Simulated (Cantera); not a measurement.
# Dilute partial oxidation

An isothermal, constant-pressure homogeneous reactor starts with C2H4 : O2 : N2 = 0.015 : 0.007 : 1 (molar parts), equivalence ratio 6.4, at 1475 K and 110000 Pa.

Detailed kinetics in Cantera: GRI-Mech 3.0 (53 species, 325 reactions). GRI-Mech 3.0 was tuned for natural gas; its chemistry of ethylene as a main component is partial and can be far from experiment. GRI-Mech 3.0 stops at C3 and has no aromatics, soot or wall deposition, so with more carbon than oxygen in the feed, carbon stays in small species such as C2H2 where larger ones or solid carbon would form.

```json
[
 {"t (s)": "5.00e-5", "x C2H4": "0.0147", "x O2": "0.00685", "x HCN": "<1e-12", "x CO": "8.75e-8", "x N2O": "<1e-12", "x CH4": "1.84e-9", "x H": "7.71e-8"},
 {"t (s)": "0.000101", "x C2H4": "0.0147", "x O2": "0.00684", "x HCN": "<1e-12", "x CO": "3.38e-6", "x N2O": "8.72e-12", "x CH4": "9.08e-8", "x H": "2.63e-6"},
 {"t (s)": "0.000206", "x C2H4": "0.0111", "x O2": "0.00541", "x HCN": "3.37e-7", "x CO": "0.00137", "x N2O": "1.21e-9", "x CH4": "0.000129", "x H": "0.000211"},
 {"t (s)": "0.000417", "x C2H4": "0.00559", "x O2": "0.00270", "x HCN": "2.27e-6", "x CO": "0.00508", "x N2O": "2.54e-9", "x CH4": "0.000604", "x H": "9.74e-5"},
 {"t (s)": "0.000847", "x C2H4": "0.00305", "x O2": "0.00157", "x HCN": "3.10e-6", "x CO": "0.00670", "x N2O": "2.74e-9", "x CH4": "0.000881", "x H": "6.03e-5"},
 {"t (s)": "0.00172", "x C2H4": "0.00149", "x O2": "0.000944", "x HCN": "3.50e-6", "x CO": "0.00754", "x N2O": "2.51e-9", "x CH4": "0.00103", "x H": "3.90e-5"},
 {"t (s)": "0.00349", "x C2H4": "0.000640", "x O2": "0.000569", "x HCN": "3.68e-6", "x CO": "0.00798", "x N2O": "2.05e-9", "x CH4": "0.00110", "x H": "2.43e-5"},
 {"t (s)": "0.00707", "x C2H4": "0.000262", "x O2": "0.000334", "x HCN": "3.76e-6", "x CO": "0.00823", "x N2O": "1.49e-9", "x CH4": "0.00113", "x H": "1.48e-5"},
 {"t (s)": "0.0143", "x C2H4": "0.000120", "x O2": "0.000184", "x HCN": "3.80e-6", "x CO": "0.00839", "x N2O": "9.38e-10", "x CH4": "0.00116", "x H": "8.89e-6"},
 {"t (s)": "0.0291", "x C2H4": "7.37e-5", "x O2": "9.35e-5", "x HCN": "3.81e-6", "x CO": "0.00848", "x N2O": "4.79e-10", "x CH4": "0.00118", "x H": "5.30e-6"},
 {"t (s)": "0.0590", "x C2H4": "5.83e-5", "x O2": "4.23e-5", "x HCN": "3.82e-6", "x CO": "0.00853", "x N2O": "1.79e-10", "x CH4": "0.00119", "x H": "3.19e-6"},
 {"t (s)": "0.120", "x C2H4": "5.29e-5", "x O2": "1.59e-5", "x HCN": "3.82e-6", "x CO": "0.00855", "x N2O": "4.35e-11", "x CH4": "0.00120", "x H": "2.08e-6"},
 {"t (s)": "0.243", "x C2H4": "5.12e-5", "x O2": "3.91e-6", "x HCN": "3.83e-6", "x CO": "0.00855", "x N2O": "7.90e-12", "x CH4": "0.00120", "x H": "1.61e-6"},
 {"t (s)": "0.493", "x C2H4": "5.11e-5", "x O2": "3.46e-7", "x HCN": "3.83e-6", "x CO": "0.00854", "x N2O": "1.67e-12", "x CH4": "0.00119", "x H": "1.49e-6"},
 {"t (s)": "1.00", "x C2H4": "5.14e-5", "x O2": "2.94e-9", "x HCN": "3.83e-6", "x CO": "0.00853", "x N2O": "<1e-12", "x CH4": "0.00117", "x H": "1.48e-6"}
]
```
x: mole fraction; the columns are a selection and need not sum to one.

Equilibrium at this temperature and pressure: C2H4 6.90e-6, O2 <1e-12, HCN 0.0136, CO 0.0134, N2O <1e-12, CH4 0.000106, H 1.80e-6 (gas phase only).
